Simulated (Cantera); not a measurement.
What does this Cantera script print?

```python
import numpy as np
import cantera as ct

gas = ct.Solution("gri30.yaml")
gas.TPX = 2925, 13332, {'CH4': 0.0021, 'H2': 1, 'O2': 0.0088}
reactor = ct.IdealGasConstPressureReactor(gas, energy="off", clone=False)
net = ct.ReactorNet([reactor])
net.rtol, net.atol = 1e-08, 1e-18
show = ['CH4', 'H2', 'O2', 'CH2CO', 'H2O2']
times = np.geomspace(2e-05, 50, 14)

steps = ct.SolutionArray(gas, extra=["t"])
rows = []
print(f"{'t/s':>10s}{'T/K':>9s}{'P/Pa':>11s}" + "".join(f"{s:>11s}" for s in show))
for t in times:
    while net.time < t:
        t_next = net.step()
        steps.append(gas.state, t=t_next)
    rows.append([np.interp(t, steps.t, y) for y in (steps.T, steps.P, *steps(*show).X.T)])
    print(f"{t:10.3e}{rows[-1][0]:9.1f}{rows[-1][1]:11.4g}" + "".join(f"{x:11.3e}" for x in rows[-1][2:]))
rate = np.gradient(steps.T, steps.t)
print("integrator steps:", len(steps.t))
if steps.T.max() > steps.T[0] + 200:
    print(f"time of steepest temperature rise: {steps.t[rate.argmax()]:.4e} s")
gas.TPX = 2925, 13332, {'CH4': 0.0021, 'H2': 1, 'O2': 0.0088}
gas.equilibrate("TP")
print(f"equilibrium (TP): T = {gas.T:.1f} K  " + "  ".join(f"{s} {gas[s].X[0]:.3e}" for s in show))
```

Result:

```
       t/s      T/K       P/Pa        CH4         H2         O2      CH2CO       H2O2
 2.000e-05   2925.0  1.333e+04  1.673e-03  9.743e-01  5.559e-03  1.002e-09  5.636e-07
 6.211e-05   2925.0  1.333e+04  1.213e-03  9.499e-01  1.206e-04  8.864e-09  9.905e-09
 1.929e-04   2925.0  1.333e+04  6.747e-04  9.316e-01  6.222e-08  8.134e-08  1.516e-11
 5.991e-04   2925.0  1.333e+04  1.164e-04  9.030e-01  1.547e-07  1.485e-07  2.571e-11
 1.860e-03   2925.0  1.333e+04  1.602e-06  8.528e-01  3.967e-07  3.652e-09  4.132e-11
 5.778e-03   2925.0  1.333e+04  2.889e-12  7.617e-01  1.313e-06  4.149e-17  7.596e-11
 1.794e-02   2925.0  1.333e+04  8.210e-13  7.015e-01  2.323e-06  1.308e-17  9.762e-11
 5.573e-02   2925.0  1.333e+04  7.628e-13  6.977e-01  2.399e-06  1.223e-17  9.890e-11
 1.731e-01   2925.0  1.333e+04  7.628e-13  6.977e-01  2.399e-06  1.223e-17  9.890e-11
 5.375e-01   2925.0  1.333e+04  7.628e-13  6.977e-01  2.399e-06  1.223e-17  9.890e-11
 1.669e+00   2925.0  1.333e+04  7.628e-13  6.977e-01  2.399e-06  1.223e-17  9.890e-11
 5.184e+00   2925.0  1.333e+04  7.628e-13  6.977e-01  2.399e-06  1.223e-17  9.890e-11
 1.610e+01   2925.0  1.333e+04  7.628e-13  6.977e-01  2.399e-06  1.223e-17  9.890e-11
 5.000e+01   2925.0  1.333e+04  7.628e-13  6.977e-01  2.399e-06  1.223e-17  9.890e-11
integrator steps: 1741
equilibrium (TP): T = 2925.0 K  CH4 7.898e-13  H2 6.977e-01  O2 2.399e-06  CH2CO 1.263e-17  H2O2 9.890e-11
```

Cantera simulation using GRI-Mech 3.0 (53 species, 325 reactions); the numbers are that mechanism's predictions, not measurements.
